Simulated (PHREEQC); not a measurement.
PHREEQC input (Pitzer model, pitzer.dat):

```
SOLUTION 1
  temp 25
  units mol/kgw
  pH 7 charge
  Cl 3.306
  Mg 1.5
  Sr 0.098
  Li 0.11
END
```

Output (species under 1e-08 mol/kgw left out):

```
Initial solution 1.

-----------------------------Solution composition------------------------------

	Elements           Molality       Moles

	Cl                3.306e+00   3.306e+00
	Li                1.100e-01   1.100e-01
	Mg                1.500e+00   1.500e+00
	Sr                9.800e-02   9.800e-02

----------------------------Description of solution----------------------------

                                       pH  =   5.500      Charge balance
                                       pe  =   4.000
    Specific Conductance (µS/cm,  25°C)  = 116905
                        Density (g/cm³)  =   1.11798
                               Volume (L)  =   1.04029
                        Activity of water  =   0.884
                 Ionic strength (mol/kgw)  =   4.904e+00
                       Mass of water (kg)  =   1.000e+00
                 Total alkalinity (eq/kg)  =   4.110e-14
                       Temperature (°C)  =  25.00
                  Electrical balance (eq)  =  -1.747e-10
 Percent error, 100*(Cat-|An|)/(Cat+|An|)  =  -0.00
                               Iterations  =  10
                         Gamma iterations  =   4
                      Osmotic coefficient  =   1.36037
                         Density of water  =   0.99704
                                  Total H  = 1.110124e+02
                                  Total O  = 5.550622e+01

----------------------------Distribution of species----------------------------

                                                    MacInnes  MacInnes
                                MacInnes       Log       Log       Log    mole V
   Species          Molality    Activity  Molality  Activity     Gamma  cm³/mol

   H+              9.891e-07   3.163e-06    -6.005    -5.500     0.505      0.00
   OH-             3.537e-08   2.830e-09    -7.451    -8.548    -1.097      3.30
   H2O             5.551e+01   8.844e-01     1.744    -0.053     0.000     18.07
Cl            3.306e+00
   Cl-             3.306e+00   1.954e+00     0.519     0.291    -0.228     19.92
Li            1.100e-01
   Li+             1.100e-01   2.375e-01    -0.959    -0.624     0.334      0.11
Mg            1.500e+00
   Mg+2            1.500e+00   2.362e+00     0.176     0.373     0.197    -18.26
   MgOH+           9.538e-07   1.025e-06    -6.021    -5.989     0.031     (0)
Sr            9.800e-02
   Sr+2            9.800e-02   9.540e-02    -1.009    -1.020    -0.012    -11.90

------------------------------Saturation indices-------------------------------

  Phase               SI** log IAP   log K(298 K,   1 atm)

  Bischofite       -3.96      0.63    4.59  MgCl2:6H2O
  Brucite          -5.84    -16.72  -10.88  Mg(OH)2
  H2O(g)           -1.56     -0.05    1.50  H2O
  MgCl2_2H2O      -13.71      0.85   14.56  MgCl2:2H2O
  MgCl2_4H2O       -6.24      0.74    6.98  MgCl2:4H2O

**For a gas, SI = log10(fugacity). Fugacity = pressure * phi / 1 atm.
  For ideal gases, phi = 1.
```

This is a speciation only: nothing precipitates in the calculation. Rows of some solids may be left out of the saturation table. The pe isn't typed and stays at its default of 4, so the indices of metals, sulfur and redox gases mean little.
